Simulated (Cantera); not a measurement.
Adiabatic ignition

An adiabatic, constant-volume homogeneous reactor starts with 3.97 % C2H4, 20.2 % O2, 75.9 % N2, at 1250 K and 5.00 bar.

Model: GRI-Mech 3.0 (53 species, 325 reactions), integrated in Cantera. GRI-Mech 3.0 was tuned for natural gas; its chemistry of ethylene as a main component is partial and can be far from experiment.

| t (s) | T (K) | P (bar) | x C2H4 | x O2 | x CH2 | x C2H6 | x C2H |
|---|---|---|---|---|---|---|---|
| 5.00e-6 | 1250 | 5.00 | 0.0397 | 0.202 | <1e-12 | <1e-12 | <1e-12 |
| 2.06e-5 | 1250 | 5.00 | 0.0397 | 0.202 | <1e-12 | <1e-12 | <1e-12 |
| 8.48e-5 | 1250 | 5.00 | 0.0397 | 0.202 | <1e-12 | <1e-12 | <1e-12 |
| 0.000349 | 2757 | 11.1 | <1e-12 | 0.0801 | <1e-12 | <1e-12 | <1e-12 |
| 0.00144 | 2733 | 11.0 | <1e-12 | 0.0739 | <1e-12 | <1e-12 | <1e-12 |
| 0.00592 | 2730 | 11.0 | <1e-12 | 0.0732 | <1e-12 | <1e-12 | <1e-12 |
| 0.0244 | 2730 | 11.0 | <1e-12 | 0.0732 | <1e-12 | <1e-12 | <1e-12 |
| 0.100 | 2730 | 11.0 | <1e-12 | 0.0732 | <1e-12 | <1e-12 | <1e-12 |
| 0.413 | 2730 | 11.0 | <1e-12 | 0.0732 | <1e-12 | <1e-12 | <1e-12 |
| 1.70 | 2730 | 11.0 | <1e-12 | 0.0732 | <1e-12 | <1e-12 | <1e-12 |
| 7.00 | 2730 | 11.0 | <1e-12 | 0.0732 | <1e-12 | <1e-12 | <1e-12 |
x: mole fraction; the columns are a selection and need not sum to one.

The time of steepest temperature rise is 0.208 ms and the temperature at 7.00 s comes out as 2730 K. The equilibrium temperature comes out as 2730 K and the x(C2H4) at 7.00 s comes out as <1e-12 (gas-phase equilibrium <1e-12). The x(O2) at 7.00 s comes out as 0.0732 (gas-phase equilibrium 0.0732) and the x(CH2) at 7.00 s is <1e-12 (gas-phase equilibrium <1e-12).
